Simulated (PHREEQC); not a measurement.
Synthetic water in mmol/kgw, 25 °C, pH 3.83, pe 12.8:

```csv
constituent,mmol/kgw
Na,3.31
K,4.35
Ca,0.707
Mg,0.178
Cl,0.699
S(6),4.55
Mn(2),0.187
Fe(3),0.0256
Ni,0.0314
Br,0.0438
Cu(2),0.00219
Zn,0.156
```

Cl is adjusted to close the charge balance.
Valence states are taken as typed.

Equilibrium calculation in PHREEQC: ion-association model, wateq4f.dat.

### Question
Give the saturation index SI = log(IAP/K) of Jarosite-Na (NaFe3(SO4)2(OH)6), Morenosite (NiSO4:7H2O), before anything precipitates. Which could form?

### Answer
Jarosite-Na -0.25; Morenosite -5.07. All of them are undersaturated. (pH 3.83.)
